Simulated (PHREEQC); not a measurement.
PHREEQC input (ion-association model, wateq4f.dat):

```
SOLUTION 1
  temp 25
  units mmol/kgw
  pH 7 charge
  N(5) 14.4
  Sr 7.2
  Ca 0.46
  S(6) 0.15
  Rb 0.3
END
```

Output:

```
Initial solution 1.

-----------------------------Solution composition------------------------------

	Elements           Molality       Moles

	Ca                4.600e-04   4.600e-04
	N(5)              1.440e-02   1.440e-02
	Rb                3.000e-04   3.000e-04
	S(6)              1.500e-04   1.500e-04
	Sr                7.200e-03   7.200e-03

----------------------------Description of solution----------------------------

                                       pH  =  10.887      Charge balance
                                       pe  =   4.000
                        Activity of water  =   1.000
                 Ionic strength (mol/kgw)  =   2.319e-02
                       Mass of water (kg)  =   1.000e+00
                 Total alkalinity (eq/kg)  =   9.200e-04
                       Temperature (°C)  =  25.00
                  Electrical balance (eq)  =  -9.819e-14
 Percent error, 100*(Cat-|An|)/(Cat+|An|)  =  -0.00
                               Iterations  =   9
                                  Total H  = 1.110134e+02
                                  Total O  = 5.555094e+01

----------------------------Distribution of species----------------------------

                                               Log       Log       Log    mole V
   Species          Molality    Activity  Molality  Activity     Gamma  cm³/mol

   OH-             8.976e-04   7.709e-04    -3.047    -3.113    -0.066     (0)
   H+              1.468e-11   1.298e-11   -10.833   -10.887    -0.054      0.00
   H2O             5.551e+01   9.996e-01     1.744    -0.000     0.000     18.07
Ca            4.600e-04
   Ca+2            4.533e-04   2.580e-04    -3.344    -3.588    -0.245     (0)
   CaOH+           3.784e-06   3.298e-06    -5.422    -5.482    -0.060     (0)
   CaSO4           2.934e-06   2.950e-06    -5.533    -5.530     0.002     (0)
   CaHSO4+         2.599e-16   2.243e-16   -15.585   -15.649    -0.064     (0)
H(0)          2.373e-33
   H2              1.186e-33   1.193e-33   -32.926   -32.923     0.002     (0)
N(5)          1.440e-02
   NO3-            1.440e-02   1.233e-02    -1.842    -1.909    -0.068     (0)
O(0)          5.824e-27
   O2              2.912e-27   2.927e-27   -26.536   -26.534     0.002     (0)
Rb            3.000e-04
   Rb+             3.000e-04   2.590e-04    -3.523    -3.587    -0.064     (0)
S(6)          1.500e-04
   SO4-2           1.018e-04   5.730e-05    -3.992    -4.242    -0.249     (0)
   SrSO4           4.530e-05   4.555e-05    -4.344    -4.342     0.002     (0)
   CaSO4           2.934e-06   2.950e-06    -5.533    -5.530     0.002     (0)
   HSO4-           8.368e-14   7.231e-14   -13.077   -13.141    -0.063     (0)
   CaHSO4+         2.599e-16   2.243e-16   -15.585   -15.649    -0.064     (0)
Sr            7.200e-03
   Sr+2            7.136e-03   4.077e-03    -2.147    -2.390    -0.243     (0)
   SrSO4           4.530e-05   4.555e-05    -4.344    -4.342     0.002     (0)
   SrOH+           1.858e-05   1.610e-05    -4.731    -4.793    -0.062     (0)

------------------------------Saturation indices-------------------------------

  Phase               SI** log IAP   log K(298 K,   1 atm)

  Celestite         0.00     -6.63   -6.63  SrSO4
  Gypsum           -3.25     -7.83   -4.58  CaSO4:2H2O
  H2(g)           -29.77    -32.92   -3.15  H2
  H2O(g)           -1.51     -0.00    1.51  H2O
  O2(g)           -23.64    -26.53   -2.89  O2
  Portlandite      -4.62     18.18   22.80  Ca(OH)2

**For a gas, SI = log10(fugacity). Fugacity = pressure * phi / 1 atm.
  For ideal gases, phi = 1.
```

No solid was allowed to form. Rows of some solids may be left out of the saturation table. The pe isn't typed and stays at its default of 4, so the indices of metals, sulfur and redox gases mean little.
